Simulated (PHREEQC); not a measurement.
Predominance of As at 25 °C: total As 0.0003 mol/kgw, in an inert sodium salt; pH is set by adding NaOH or an inert acid, and the ionic strength runs from 0.0019 to 0.14 mol/kgw over the map. No CO2 enters from the air. The second axis is pe, inside the stability field of water, with full redox equilibrium. The run lets Arsenolite, As_native precipitate or redissolve, and no other solid.  Each point names the form that holds most of the As.

All values are PHREEQC results (ion-association model, wateq4f.dat), not measurements.

Problem. At pe = 2, how does the predominant form change with pH (grid from 1 to 13, step 1)?

Solution. H3AsO3 (aq) at pH 1 to 5; H2AsO4- at pH 6 to 7; HAsO4-2 at pH 8 to 11; AsO4-3 at pH 12 to 13.

Problem. At pe = -5.5, how does the predominant form change with pH (grid from 6 to 13, step 1)?

Solution. As_native (solid) at pH 6 to 8; H3AsO3 (aq) at pH 9; H2AsO3- at pH 10; HAsO4-2 at pH 11; AsO4-3 at pH 12 to 13.

Phases and species missing from the database can't appear, and slow reactions may keep a real system off this map.
